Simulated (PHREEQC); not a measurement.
NaOH is added in steps, without added water, to 1 kg of water holding 0.012 mol/kgw HF, 0.00087 mol/kgw (CH3)4NF, 7.4e-07 mol/kgw H4SiO4 and 0.00019 mol/kgw H2SO4, at 17 °C. Oxygen is held at 0.21 atm. The system is closed to CO2. Precipitation was switched off in this run.

Base run: PHREEQC, ion-association model, wateq4f.dat. Each further column changes one thing. The table gives pH.

```
NaOH added (mol)   base  0.00029 mol/kgw LiOH added  (CH3)4NF from 0.00087 to 0.000174 mol/kgw  HF left out  solids may form
----------------  -----  --------------------------  -----------------------------------------  -----------  ---------------
0                  2.61                        2.63                                       2.56         3.71             2.61
0.0013             2.73                        2.75                                       2.68        11.21             2.73
0.0026             2.85                        2.87                                       2.80        11.59             2.85
0.0039             2.97                        3.00                                       2.93        11.79             2.97
0.0052             3.11                        3.14                                       3.07        11.92             3.11
0.0065             3.25                        3.28                                       3.22        12.02             3.25
0.0078             3.41                        3.45                                       3.38        12.10             3.41
0.0091             3.60                        3.65                                       3.57        12.17             3.60
0.0104             3.86                        3.94                                       3.84        12.23             3.86
0.0117             4.37                        4.62                                       4.35        12.28             4.37
0.013             11.01                       11.18                                      11.01        12.32            11.01
```

(CH3)4N+ isn't in the database: it is added as a free cation with an ion size of 4 Å. SiF6-2 is the database's only silicon fluoride. Solids allowed in the column 'solids may form': Chalcedony, Mirabilite.
